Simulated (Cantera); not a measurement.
A perfectly stirred reactor is fed with CH₄ : O₂ : N₂ = 1 : 4.55 : 17.1 (molar parts), equivalence ratio 0.44, at 0.257 atm; it is adiabatic with a 675 K inlet, and is followed from long to short residence time, starting on the burning branch (τ in s: 0.025, 0.014, 0.0077, 0.0043, 0.0024, 0.0013, 0.00074, 0.00041, 0.00023, 0.00013, 7.1e-05).

Computed with Cantera and GRI-Mech 3.0 (53 species, 325 reactions).

Question: Predict: blow-out, bracketed by the residence times tried; x(CH₄) at τ = 25.0 ms; x(O₂) at τ = 25.0 ms; x(CH₂O) at τ = 25.0 ms; x(O) at τ = 25.0 ms; x(H₂O₂) at τ = 25.0 ms; x(CH₄) at τ = 1.30 ms; x(O₂) at τ = 1.30 ms; x(CH₂O) at τ = 1.30 ms; x(O) at τ = 1.30 ms; x(H₂O₂) at τ = 1.30 ms.

Answer: 
```json
{
 "blow_out_bracketed_by_the_residence_times_tried": "burning at 0.740 ms, out at 0.410 ms",
 "x(CH₄) at τ = 25.0 ms": "4.30e-5",
 "x(O₂) at τ = 25.0 ms": "0.112",
 "x(CH₂O) at τ = 25.0 ms": "4.97e-6",
 "x(O) at τ = 25.0 ms": "0.00145",
 "x(H₂O₂) at τ = 25.0 ms": "1.18e-7",
 "x(CH₄) at τ = 1.30 ms": "0.000454",
 "x(O₂) at τ = 1.30 ms": "0.116",
 "x(CH₂O) at τ = 1.30 ms": "4.34e-5",
 "x(O) at τ = 1.30 ms": "0.00435",
 "x(H₂O₂) at τ = 1.30 ms": "4.24e-7"
}
```
